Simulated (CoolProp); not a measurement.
The fluid at 461.28 K and 1.42 MPa flows at 4 m/s in a round tube of 10 mm bore and 0.25 µm roughness, fully developed (64/Re and Nu = 3.66 if laminar; Colebrook and Gnielinski if turbulent). The same conditions are run with several fluids, on thermodynamics alone (safety and materials aside).

Model: reference Helmholtz-energy equation of state of each fluid (p-xylene: Zhou 2012; n-heptane: Span 2003; o-xylene: Zhou 2012; n-dodecane: Lemmon 2004; n-octane: Beckmüller 2019), in CoolProp.

**Question.** Rank p-xylene, n-heptane, o-xylene, n-dodecane, n-octane by Reynolds number, highest first.

**Answer.** n-heptane (207000), p-xylene (178000), n-octane (171000), o-xylene (154000), n-dodecane (101000)

```
fluid       Darcy friction factor  pressure drop (Pa/m)  heat-transfer coefficient (W/(m² K))  mass flow (kg/h)
----------  ---------------------  --------------------  ------------------------------------  ----------------
p-xylene                   0.0162                  9110                                  6990               795
n-heptane                  0.0157                  6510                                  6840               585
o-xylene                   0.0166                  9680                                  6790               823
n-dodecane                 0.0181                  9010                                  6120               704
n-octane                   0.0163                  7160                                  6550               621
```

Transport values come from each fluid's own correlations.
